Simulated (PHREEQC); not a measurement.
## Brine: speciation

A solution holds 0.93 mol/kgw KOH, 0.01 mol/kgw Na2B4O7 and 0.41 mol/kgw KBr, at 20 °C. Closed to the air; pH follows from the charge balance.

Model: Pitzer model, pitzer.dat, run in PHREEQC.

Each row changes one thing in this solution. This is a speciation only: nothing precipitates in the calculation.

```tsv
case	pH	B(OH)3 (mol/kgw)	SI of NaBO2:4H2O (NaBO2:4H2O)	SI of Boric_acid,s (B(OH)3)
as made	14.06	5.50e-7	-3.93	-6.39
KBr left out	14.06	5.09e-7	-3.90	-6.38
0.029 mol/kgw H2SO4 added	14.03	5.89e-7	-3.94	-6.36
KOH left out	9.11	0.0191	-4.11	-1.74
KBr from 0.41 to 0.041 mol/kgw	14.06	5.13e-7	-3.91	-6.38
```

Complexes and solids missing from the database can't appear. In brines, pH and single-ion activities rest on the MacInnes convention.
